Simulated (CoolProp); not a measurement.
The fluid at 298.15 K and 0.209 MPa is compressed adiabatically to 0.663 MPa with isentropic efficiency 1. The same conditions are run with several fluids, on thermodynamics alone (safety and materials aside).

Model: reference Helmholtz-energy equation of state of each fluid (R124: de Vries 1995; R1132(E): Akasaka 2024; C3F8 (R218): Lemmon 2006; CHF3 (R23): Penoncello 2003; isobutane: Bücker 2006), in CoolProp.

```
fluid        work (kJ/kg)  final temperature (K)  final density (kg/m³)
-----------  ------------  ---------------------  ---------------------
R124                 20.2                  332.6                   37.6
R1132(E)             46.8                  349.7                   15.3
C3F8 (R218)          14.6                  321.1                   53.0
CHF3 (R23)           44.0                  357.9                   16.0
isobutane            47.3                  332.8                   16.1
```
